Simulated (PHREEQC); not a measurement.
PHREEQC input (ion-association model, wateq4f.dat):

```
SOLUTION 1
  temp 20
  units mol/kgw
  pH 7 charge
  N(5) 0.112
  Ag 0.015
  K 0.097
END
```

Output (species under 1e-12 mol/kgw left out):

```
Initial solution 1.

-----------------------------Solution composition------------------------------

	Elements           Molality       Moles

	Ag                1.500e-02   1.500e-02
	K                 9.700e-02   9.700e-02
	N(5)              1.120e-01   1.120e-01

----------------------------Description of solution----------------------------

                                       pH  =   6.893      Charge balance
                                       pe  =   4.000
                        Activity of water  =   0.996
                 Ionic strength (mol/kgw)  =   1.115e-01
                       Mass of water (kg)  =   1.000e+00
                 Total alkalinity (eq/kg)  =   4.844e-18
                       Temperature (°C)  =  20.00
                  Electrical balance (eq)  =  -4.645e-13
 Percent error, 100*(Cat-|An|)/(Cat+|An|)  =  -0.00
                               Iterations  =   4
                                  Total H  = 1.110124e+02
                                  Total O  = 5.584222e+01

----------------------------Distribution of species----------------------------

                                               Log       Log       Log    mole V
   Species          Molality    Activity  Molality  Activity     Gamma  cm³/mol

   H+              1.557e-07   1.280e-07    -6.808    -6.893    -0.085      0.00
   OH-             7.002e-08   5.285e-08    -7.155    -7.277    -0.122     (0)
   H2O             5.551e+01   9.962e-01     1.744    -0.002     0.000     18.05
Ag            1.500e-02
   Ag+             1.453e-02   1.129e-02    -1.838    -1.947    -0.110     (0)
   AgNO3           4.695e-04   4.817e-04    -3.328    -3.317     0.011     (0)
   AgOH            8.564e-08   8.787e-08    -7.067    -7.056     0.011     (0)
K             9.700e-02
   K+              9.700e-02   7.351e-02    -1.013    -1.134    -0.120     (0)
N(5)          1.120e-01
   NO3-            1.115e-01   8.322e-02    -0.953    -1.080    -0.127     (0)
   AgNO3           4.695e-04   4.817e-04    -3.328    -3.317     0.011     (0)

------------------------------Saturation indices-------------------------------

  Phase               SI** log IAP   log K(293 K,   1 atm)

  Ag2O             -2.82      9.89   12.71  Ag2O
  AgMetal           7.88     -5.95  -13.83  Ag
  H2(g)           -21.79    -24.91   -3.13  H2
  H2O(g)           -1.64     -0.00    1.64  H2O
  O2(g)           -41.34    -44.20   -2.85  O2

**For a gas, SI = log10(fugacity). Fugacity = pressure * phi / 1 atm.
  For ideal gases, phi = 1.
```

No solid was allowed to form. Rows of some solids may be left out of the saturation table. The pe isn't typed and stays at its default of 4, so the indices of metals, sulfur and redox gases mean little.
